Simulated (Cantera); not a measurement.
Feed: 1 mol C2H2, 0.063 mol NH3, 75 mol H2, equilibrated at 55.0 bar.

Equilibrium computed with Cantera from the NASA thermochemical tables; the gas is ideal and each condensed phase is pure. Candidate condensed phases: C, C6H6, C7H8, C8H18; 92 gas species. The ideal-gas law is rough above about 30 bar. Equilibrium is a limit: real reactors are often held back by kinetics, nucleation or transport. All values below are at 750 °C.

Base state: H2 0.972, CH4 0.0270, NH3 0.000398, N2 0.000226 (mole fractions); condensed: gas only.

### Question
What changes in the equilibrium state with this change: C2H2 replaced by CO?

### Answer
| species | before | after |
|---|---|---|
| H2 | 0.972 | 0.972 |
| H2O | 0 | 0.0135 |
| CH4 | 0.0270 | 0.0135 |
| N2 | 0.000226 | 0.000226 |
| NH3 | 0.000398 | 0.000398 |
Further candidate phases: H2O.
